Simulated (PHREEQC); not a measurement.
PHREEQC input (ion-association model, wateq4f.dat):

```
SOLUTION 1
  temp 21
  units mol/kgw
  pH 7 charge
  F 0.1725
  N(-3) 0.083
  Si 3.2e-07
END
```

Output (species under 1e-10 mol/kgw left out):

```
Initial solution 1.

-----------------------------Solution composition------------------------------

	Elements           Molality       Moles

	F                 1.725e-01   1.725e-01
	N(-3)             8.300e-02   8.300e-02
	Si                3.200e-07   3.200e-07

----------------------------Description of solution----------------------------

                                       pH  =   3.125      Charge balance
                                       pe  =   4.000
                        Activity of water  =   0.996
                 Ionic strength (mol/kgw)  =   8.390e-02
                       Mass of water (kg)  =   1.000e+00
                 Total alkalinity (eq/kg)  =  -8.950e-02
                       Temperature (°C)  =  21.00
                  Electrical balance (eq)  =   7.366e-18
 Percent error, 100*(Cat-|An|)/(Cat+|An|)  =   0.00
                               Iterations  =  21
                                  Total H  = 1.114339e+02
                                  Total O  = 5.550622e+01

----------------------------Distribution of species----------------------------

                                               Log       Log       Log    mole V
   Species          Molality    Activity  Molality  Activity     Gamma  cm³/mol

   H+              9.001e-04   7.502e-04    -3.046    -3.125    -0.079      0.00
   H2O             5.551e+01   9.960e-01     1.744    -0.002     0.000     18.05
F             1.725e-01
   F-              6.937e-02   5.384e-02    -1.159    -1.269    -0.110     (0)
   HF              5.532e-02   5.640e-02    -1.257    -1.249     0.008     (0)
   HF2-            1.452e-02   1.127e-02    -1.838    -1.948    -0.110     (0)
   H2F2            9.378e-03   9.561e-03    -2.028    -2.019     0.008     (0)
   SiF6-2          3.200e-07   1.280e-07    -6.495    -6.893    -0.398     (0)
N(-3)         8.300e-02
   NH4+            8.300e-02   6.577e-02    -1.081    -1.182    -0.101     (0)
   NH3             3.752e-08   3.752e-08    -7.426    -7.426     0.000     (0)
Si            3.200e-07
   SiF6-2          3.200e-07   1.280e-07    -6.495    -6.893    -0.398     (0)

------------------------------Saturation indices-------------------------------

  Phase               SI** log IAP   log K(294 K,   1 atm)

  Chalcedony      -13.53    -17.13   -3.60  SiO2
  Cristobalite    -13.48    -17.13   -3.64  SiO2
  H2(g)           -14.25    -17.38   -3.13  H2
  H2O(g)           -1.62     -0.00    1.61  H2O
  NH3(g)           -9.28     -7.43    1.85  NH3
  O2(g)           -56.07    -58.93   -2.86  O2
  Quartz          -13.09    -17.13   -4.04  SiO2
  Silicagel       -14.06    -17.13   -3.06  SiO2
  SiO2(a)         -14.38    -17.13   -2.75  SiO2

**For a gas, SI = log10(fugacity). Fugacity = pressure * phi / 1 atm.
  For ideal gases, phi = 1.
```

Precipitation was switched off in this run. Complexes and solids missing from the database can't appear. wateq4f.dat counts part of the HF as a dimer, H2F2, which phreeqc.dat doesn't know; its constant is uncertain. SiF6-2 is the database's only silicon fluoride. Rows of some solids may be left out of the saturation table. The pe isn't typed and stays at its default of 4, so the indices of metals, sulfur and redox gases mean little.
